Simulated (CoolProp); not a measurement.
The fluid at 298.15 K and 0.0192 MPa is throttled through a valve to 0.00304 MPa with no heat exchange. The same conditions are run with several fluids, on thermodynamics alone (safety and materials aside).

Model: reference Helmholtz-energy equation of state of each fluid (n-perfluorohexane: Gao 2022; cyclopropane: Polt 1992; R123: Younglove 1994; R1123: Akasaka 2020; R1233zd(E): Akasaka 2022), in CoolProp. The equations of Platzer and Polt are older, rougher fits.

```
fluid              temperature change (K)  final density (kg/m³)
-----------------  ----------------------  ---------------------
n-perfluorohexane                    -0.4                  0.416
cyclopropane                         -0.4                 0.0517
R123                                 -0.6                  0.188
R1123                                -0.2                  0.101
R1233zd(E)                           -0.5                  0.160
```
